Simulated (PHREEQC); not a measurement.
Part of a PHREEQC output (ion-association model, phreeqc.dat) (species under 1e-09 mol/kgw left out):

```
Initial solution 1.

-----------------------------Solution composition------------------------------

	Elements           Molality       Moles

	F                 2.319e-01   2.319e-01
	S(6)              2.500e-01   2.500e-01
	Si                3.200e-04   3.200e-04

----------------------------Description of solution----------------------------

                                       pH  =   0.704      Charge balance
                                       pe  =   4.000
    Specific Conductance (µS/cm,  90°C)  = 216916
                        Density (g/cm³)  =   0.98066
                               Volume (L)  =   1.04946
                        Activity of water  =   0.987
                 Ionic strength (mol/kgw)  =   2.663e-01
                       Mass of water (kg)  =   1.000e+00
                 Total alkalinity (eq/kg)  =  -7.319e-01
                       Temperature (°C)  =  90.00
                  Electrical balance (eq)  =  -1.279e-17
 Percent error, 100*(Cat-|An|)/(Cat+|An|)  =  -0.00
                               Iterations  =  17
                                  Total H  = 1.117431e+02
                                  Total O  = 5.650622e+01

----------------------------Distribution of species----------------------------

                                               Log       Log       Log    mole V
   Species          Molality    Activity  Molality  Activity     Gamma  cm³/mol

   H+              2.586e-01   1.975e-01    -0.587    -0.704    -0.117      0.00
   H2O             5.551e+01   9.874e-01     1.744    -0.005     0.000     18.66
F             2.319e-01
   HF              2.290e-01   2.435e-01    -0.640    -0.614     0.027     14.03
   F-              3.447e-04   2.241e-04    -3.463    -3.650    -0.187     -2.43
   HF2-            3.206e-04   2.257e-04    -3.494    -3.646    -0.152     22.81
   SiF6-2          3.200e-04   7.276e-05    -3.495    -4.138    -0.643     44.61
S(6)          2.500e-01
   HSO4-           2.427e-01   1.708e-01    -0.615    -0.767    -0.152     41.87
   SO4-2           7.321e-03   1.624e-03    -2.135    -2.789    -0.654     17.48
Si            3.200e-04
   SiF6-2          3.200e-04   7.276e-05    -3.495    -4.138    -0.643     44.61
   H4SiO4          3.029e-08   3.220e-08    -7.519    -7.492     0.027     49.08

------------------------------Saturation indices-------------------------------

  Phase               SI** log IAP   log K(363 K,   1 atm)

  Chalcedony       -4.55     -7.48   -2.93  SiO2
  H2(g)            -9.67    -12.79   -3.12  H2
  H2O(g)           -0.17     -0.01    0.16  H2O
  O2(g)           -46.48    -49.59   -3.11  O2
  Quartz           -4.29     -7.48   -3.19  SiO2
  SiO2(a)          -5.21     -7.48   -2.27  SiO2

**For a gas, SI = log10(fugacity). Fugacity = pressure * phi / 1 atm.
  For ideal gases, phi = 1.
```

Q: What share of the S does its main species hold, and what mean charge does dissolved S carry?

A: HSO4- holds 97 % of the S; over all its species the charge per S is -1.03.

Precipitation was switched off in this run. Constants without temperature data keep their 25 °C values here. SiF6-2 is the database's only silicon fluoride. Rows of some solids may be left out of the saturation table. The pe isn't typed and stays at its default of 4, so the indices of metals, sulfur and redox gases mean little. Solids whose constants lack an enthalpy keep their 25 °C log K in the table.
